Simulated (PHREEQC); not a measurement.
Part of a PHREEQC output (ion-association model, wateq4f.dat) (species under 1e-09 mol/kgw left out):

```
Initial solution 1.

-----------------------------Solution composition------------------------------

	Elements           Molality       Moles

	F                 4.636e-02   4.636e-02
	N(-3)             1.360e-02   1.360e-02
	Si                6.800e-03   6.800e-03
	Tma               4.600e-03   4.600e-03

----------------------------Description of solution----------------------------

                                       pH  =   3.674      Charge balance
                                       pe  =   4.000
                        Activity of water  =   0.999
                 Ionic strength (mol/kgw)  =   2.394e-02
                       Mass of water (kg)  =   1.000e+00
                 Total alkalinity (eq/kg)  =  -2.816e-02
                       Temperature (°C)  =  80.00
                  Electrical balance (eq)  =  -2.051e-12
 Percent error, 100*(Cat-|An|)/(Cat+|An|)  =  -0.00
                               Iterations  =   7
                                  Total H  = 1.110782e+02
                                  Total O  = 5.551141e+01

----------------------------Distribution of species----------------------------

                                               Log       Log       Log    mole V
   Species          Molality    Activity  Molality  Activity     Gamma  cm³/mol

   H+              2.430e-04   2.116e-04    -3.614    -3.674    -0.060      0.00
   OH-             1.370e-09   1.154e-09    -8.863    -8.938    -0.075     (0)
   H2O             5.551e+01   9.993e-01     1.744    -0.000     0.000     18.54
F             4.636e-02
   F-              7.260e-03   6.113e-03    -2.139    -2.214    -0.075     (0)
   HF              5.712e-03   5.744e-03    -2.243    -2.241     0.002     (0)
   SiF6-2          5.502e-03   2.886e-03    -2.259    -2.540    -0.280     (0)
   HF2-            1.787e-04   1.505e-04    -3.748    -3.823    -0.075     (0)
   H2F2            9.754e-06   9.808e-06    -5.011    -5.008     0.002     (0)
N(-3)         1.360e-02
   NH4+            1.360e-02   1.151e-02    -1.866    -1.939    -0.072     (0)
   NH3             8.039e-07   8.039e-07    -6.095    -6.095     0.000     (0)
Si            6.800e-03
   SiF6-2          5.502e-03   2.886e-03    -2.259    -2.540    -0.280     (0)
   H4SiO4          1.298e-03   1.305e-03    -2.887    -2.884     0.002     (0)
   H3SiO4-         4.269e-09   3.608e-09    -8.370    -8.443    -0.073     (0)
Tma           4.600e-03
   Tma+            4.600e-03   3.888e-03    -2.337    -2.410    -0.073     (0)

------------------------------Saturation indices-------------------------------

  Phase               SI** log IAP   log K(353 K,   1 atm)

  Chalcedony        0.13     -2.88   -3.01  SiO2
  Cristobalite      0.08     -2.88   -2.96  SiO2
  H2(g)           -15.35    -18.70   -3.35  H2
  H2O(g)           -0.31     -0.00    0.31  H2O
  NH3(g)           -6.93     -6.09    0.84  NH3
  O2(g)           -36.89    -40.00   -3.11  O2
  Quartz            0.41     -2.88   -3.30  SiO2
  Silicagel        -0.37     -2.88   -2.51  SiO2
  SiO2(a)          -0.55     -2.88   -2.33  SiO2

**For a gas, SI = log10(fugacity). Fugacity = pressure * phi / 1 atm.
  For ideal gases, phi = 1.
```

Problem. What share of the F does its main species hold, and what mean charge does dissolved F carry?

Solution. SiF6-2 holds 71 % of the F; over all its species the charge per F is -0.40.

No solid was allowed to form. The solution is supersaturated, for example in Quartz (slow to form), Chalcedony (slow to form), so a real one may precipitate; this is no full list. Species that the database lacks are ignored. (CH3)4N+ isn't in the database: it is added as a free cation with an ion size of 4 Å. Constants without temperature data keep their 25 °C values here. SiF6-2 is the database's only silicon fluoride. Rows of some solids may be left out of the saturation table. The pe isn't typed and stays at its default of 4, so the indices of metals, sulfur and redox gases mean little. Solids whose constants lack an enthalpy keep their 25 °C log K in the table.
